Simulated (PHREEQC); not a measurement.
Part of a PHREEQC output (ion-association model, wateq4f.dat) (species under 1e-09 mol/kgw left out):

```
Initial solution 1.

-----------------------------Solution composition------------------------------

	Elements           Molality       Moles

	C(4)              1.700e-02   1.700e-02
	K                 3.653e-02   3.653e-02
	P                 2.530e-03   2.530e-03

----------------------------Description of solution----------------------------

                                       pH  =  10.699      Charge balance
                                       pe  =   4.000
                        Activity of water  =   0.999
                 Ionic strength (mol/kgw)  =   5.290e-02
                       Mass of water (kg)  =   1.000e+00
                 Total alkalinity (eq/kg)  =   3.400e-02
                       Total CO2 (mol/kg)  =   1.700e-02
                       Temperature (°C)  =  25.00
                  Electrical balance (eq)  =   4.194e-13
 Percent error, 100*(Cat-|An|)/(Cat+|An|)  =   0.00
                               Iterations  =   9
                                  Total H  = 1.110187e+02
                                  Total O  = 5.556796e+01

----------------------------Distribution of species----------------------------

                                               Log       Log       Log    mole V
   Species          Molality    Activity  Molality  Activity     Gamma  cm³/mol

   OH-             6.193e-04   5.002e-04    -3.208    -3.301    -0.093     (0)
   H2O             5.551e+01   9.990e-01     1.744    -0.000     0.000     18.07
C(4)          1.700e-02
   CO3-2           1.371e-02   6.366e-03    -1.863    -2.196    -0.333     (0)
   HCO3-           3.288e-03   2.714e-03    -2.483    -2.566    -0.083     (0)
   CO2             1.206e-07   1.221e-07    -6.918    -6.913     0.005     (0)
K             3.653e-02
   K+              3.646e-02   2.950e-02    -1.438    -1.530    -0.092     (0)
   KHPO4-          7.369e-05   6.083e-05    -4.133    -4.216    -0.083     (0)
P             2.530e-03
   HPO4-2          2.317e-03   1.058e-03    -2.635    -2.976    -0.341     (0)
   PO4-3           1.392e-04   2.384e-05    -3.856    -4.623    -0.766     (0)
   KHPO4-          7.369e-05   6.083e-05    -4.133    -4.216    -0.083     (0)
   H2PO4-          4.126e-07   3.406e-07    -6.384    -6.468    -0.083     (0)

------------------------------Saturation indices-------------------------------

  Phase               SI** log IAP   log K(298 K,   1 atm)

  CO2(g)           -5.45     -6.91   -1.47  CO2
  H2(g)           -29.40    -32.55   -3.15  H2
  H2O(g)           -1.51     -0.00    1.51  H2O
  O2(g)           -24.39    -27.28   -2.89  O2

**For a gas, SI = log10(fugacity). Fugacity = pressure * phi / 1 atm.
  For ideal gases, phi = 1.
```

Problem. What share of the P does its main species hold, and what mean charge does dissolved P carry?

Solution. HPO4-2 holds 92 % of the P; over all its species the charge per P is -2.03.

No solid was allowed to form. H3PO4, which wateq4f.dat lacks, is added to it with the constant of phreeqc.dat. Rows of some solids may be left out of the saturation table. The pe isn't typed and stays at its default of 4, so the indices of metals, sulfur and redox gases mean little.
